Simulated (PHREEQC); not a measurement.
Part of a PHREEQC output (ion-association model, phreeqc.dat) (species under 1e-09 mol/kgw left out):

```
Initial solution 1.

-----------------------------Solution composition------------------------------

	Elements           Molality       Moles

	Ca                1.600e-01   1.600e-01
	Cl                3.204e-01   3.204e-01
	S(6)              7.200e-03   7.200e-03
	Zn                7.200e-03   7.200e-03

----------------------------Description of solution----------------------------

                                       pH  =   3.613      Charge balance
                                       pe  =   4.000
    Specific Conductance (µS/cm,  40°C)  = 36829
                        Density (g/cm³)  =   1.00758
                               Volume (L)  =   1.01127
                        Activity of water  =   0.992
                 Ionic strength (mol/kgw)  =   4.878e-01
                       Mass of water (kg)  =   1.000e+00
                 Total alkalinity (eq/kg)  =  -3.600e-04
                       Temperature (°C)  =  40.00
                  Electrical balance (eq)  =   4.061e-12
 Percent error, 100*(Cat-|An|)/(Cat+|An|)  =   0.00
                               Iterations  =   7
                                  Total H  = 1.110128e+02
                                  Total O  = 5.553502e+01

----------------------------Distribution of species----------------------------

                                               Log       Log       Log    mole V
   Species          Molality    Activity  Molality  Activity     Gamma  cm³/mol

   H+              3.202e-04   2.436e-04    -3.495    -3.613    -0.119      0.00
   H2O             5.551e+01   9.917e-01     1.744    -0.004     0.000     18.16
Ca            1.600e-01
   Ca+2            1.559e-01   3.928e-02    -0.807    -1.406    -0.599    -16.64
   CaSO4           4.078e-03   4.563e-03    -2.390    -2.341     0.049      7.96
   CaHSO4+         1.277e-05   9.276e-06    -4.894    -5.033    -0.139     (0)
Cl            3.204e-01
   Cl-             3.178e-01   2.048e-01    -0.498    -0.689    -0.191     18.96
   ZnCl+           1.684e-03   1.087e-03    -2.774    -2.964    -0.190     -3.53
   ZnCl2           2.207e-04   2.470e-04    -3.656    -3.607     0.049     77.90
   ZnCl3-          9.582e-05   6.184e-05    -4.019    -4.209    -0.190     15.00
   ZnCl4-2         3.397e-05   7.109e-06    -4.469    -5.148    -0.679    151.39
   ZnOHCl          2.593e-08   2.901e-08    -7.586    -7.537     0.049     (0)
S(6)          7.200e-03
   CaSO4           4.078e-03   4.563e-03    -2.390    -2.341     0.049      7.96
   SO4-2           2.933e-03   5.869e-04    -2.533    -3.231    -0.699     18.67
   ZnSO4           1.442e-04   1.613e-04    -3.841    -3.792     0.049     19.74
   HSO4-           2.704e-05   1.964e-05    -4.568    -4.707    -0.139     41.67
   CaHSO4+         1.277e-05   9.276e-06    -4.894    -5.033    -0.139     (0)
   Zn(SO4)2-2      2.476e-06   6.894e-07    -5.606    -6.162    -0.555      2.04
Zn            7.200e-03
   Zn+2            5.018e-03   1.050e-03    -2.299    -2.979    -0.679    -24.91
   ZnCl+           1.684e-03   1.087e-03    -2.774    -2.964    -0.190     -3.53
   ZnCl2           2.207e-04   2.470e-04    -3.656    -3.607     0.049     77.90
   ZnSO4           1.442e-04   1.613e-04    -3.841    -3.792     0.049     19.74
   ZnCl3-          9.582e-05   6.184e-05    -4.019    -4.209    -0.190     15.00
   ZnCl4-2         3.397e-05   7.109e-06    -4.469    -5.148    -0.679    151.39
   Zn(SO4)2-2      2.476e-06   6.894e-07    -5.606    -6.162    -0.555      2.04
   ZnOHCl          2.593e-08   2.901e-08    -7.586    -7.537     0.049     (0)
   ZnOH+           1.907e-08   1.385e-08    -7.720    -7.858    -0.139     (0)

------------------------------Saturation indices-------------------------------

  Phase               SI** log IAP   log K(313 K,   1 atm)

  Gypsum           -0.05     -4.64   -4.60  CaSO4:2H2O
  H2(g)           -15.31    -18.44   -3.13  H2
  H2O(g)           -1.14     -0.00    1.14  H2O
  O2(g)           -47.92    -50.90   -2.98  O2
  Zn(OH)2(e)       -7.26      4.24   11.50  Zn(OH)2

**For a gas, SI = log10(fugacity). Fugacity = pressure * phi / 1 atm.
  For ideal gases, phi = 1.
```

Question: What share of the S does its main species hold, and what mean charge does dissolved S carry?

Answer: CaSO4 holds 57 % of the S; over all its species the charge per S is -0.82.

Precipitation was switched off in this run. At this temperature some constants are extrapolated from 25 °C, and those without enthalpy data are left unchanged. Rows of some solids may be left out of the saturation table. The pe isn't typed and stays at its default of 4, so the indices of metals, sulfur and redox gases mean little. Solids whose constants lack an enthalpy keep their 25 °C log K in the table.
